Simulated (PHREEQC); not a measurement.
Make-up at 25 °C: 0.025 mol/kgw CaCl2, 0.29 mol/kgw NaHCO3 and 4.4e-06 mol/kgw H4SiO4. Closed to the air; pH follows from the charge balance.

Equilibrium calculation in PHREEQC: ion-association model, wateq4f.dat.

Problem. Give the saturation index SI = log(IAP/K) of Chalcedony (SiO2), Quartz (SiO2), Natron (Na2CO3:10H2O), Nahcolite (NaHCO3), Halite (NaCl), before anything precipitates. Which could form?

Solution. Chalcedony -1.77; Quartz -1.34; Natron -3.48; Nahcolite -0.91; Halite -3.76. All of them are undersaturated. (pH 7.75.)
